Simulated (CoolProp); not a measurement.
The fluid at 293.15 K and 11.7 MPa (liquid) is heated at constant pressure to 306 K. The same conditions are run with several fluids, on thermodynamics alone (safety and materials aside).

The numbers come from the reference Helmholtz-energy equation of state of each fluid (hydrogen chloride: Thol 2018; R1123: Akasaka 2020; R1234ze(E): Thol 2016; R21: Platzer 1990; R141b: Lemmon 2006) in CoolProp. The equations of Platzer and Polt are older, rougher fits.

```json
[
 {"fluid": "hydrogen chloride", "heat (kJ/kg)": "26.9", "final density (kg/m³)": "835"},
 {"fluid": "R1123", "heat (kJ/kg)": "18.7", "final density (kg/m³)": "1060"},
 {"fluid": "R1234ze(E)", "heat (kJ/kg)": "17.0", "final density (kg/m³)": "1190"},
 {"fluid": "R21", "heat (kJ/kg)": "13.3", "final density (kg/m³)": "1380"},
 {"fluid": "R141b", "heat (kJ/kg)": "14.6", "final density (kg/m³)": "1240"}
]
```
